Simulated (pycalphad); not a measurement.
Computed with pycalphad from the COST 507 light-alloy database (1999), at 1 atm. The data set is of 1999 and partly superseded. Diffusion is slow at the low end, where real alloys seldom reach equilibrium.

**Question.** How does the equilibrium phase assembly of Cu-5.898Si (wt.%) change on cooling from 2350 K to 500 K?

**Answer.** 
| T (K) | phases above | phases below |
|---|---|---|
| 1188.0 | liquid | fcc + liquid |
| 1125.4 | fcc + liquid | bcc + fcc |
| 1116.0 | bcc + fcc | bcc + hcp |
| 1068.7 | bcc + hcp | hcp |
| 1042.5 | hcp | CU33SI7_DELTA + hcp |
| 1009 ± 3 | CU33SI7_DELTA + hcp | CU56SI11_GAMMA + hcp |
| 825.6 | CU56SI11_GAMMA + hcp | CU56SI11_GAMMA + fcc |
| 667 ± 2 | CU56SI11_GAMMA + fcc | CU19SI6_ETA + fcc |
Changes were sought between steps of 50 K, so a narrower field can be missed.

Database names, with the compositions (at.%) that they take in these runs: CU56SI11_GAMMA: Cu 84 Si 16; CU19SI6_ETA: Cu 76 Si 24. The hcp model here describes the intermediate κ phase of Cu-Si.
